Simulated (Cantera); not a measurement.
Cantera with NASA thermochemical tables; ideal gases at 1 bar, condensed phases pure. Values are per mole of reaction as written; species without (g) are pure solids or liquids, kept so even where they would boil at 1 bar. TiC: taken at fixed stoichiometry.

CH2Cl2(g) + CH4(g) + TiCl2 ⇌ 2 CH3(g) + TiCl4(g)

```tsv
T (K)	ΔH° (kJ)	ΔS° (J/K)	ΔG° (kJ)	log10 K
423	217.7	203.3	131.7	-16.26
448	(withheld)	(withheld)	(withheld)	(withheld)
473	218.0	204.1	121.5	-13.42
498	218.2	204.3	116.4	-12.21
523	(withheld)	(withheld)	(withheld)	(withheld)
548	(withheld)	(withheld)	(withheld)	(withheld)
```

### Question
Some entries are withheld; supply them.

### Answer

- 448, ΔH° (kJ): 217.9
- 448, ΔS° (J/K): 203.7
- 448, ΔG° (kJ): 126.6
- 448, log10 K: -14.76
- 523, ΔH° (kJ): 218.2
- 523, ΔS° (J/K): 204.5
- 523, ΔG° (kJ): 111.3
- 523, log10 K: -11.11
- 548, ΔH° (kJ): 218.3
- 548, ΔS° (J/K): 204.5
- 548, ΔG° (kJ): 106.2
- 548, log10 K: -10.12
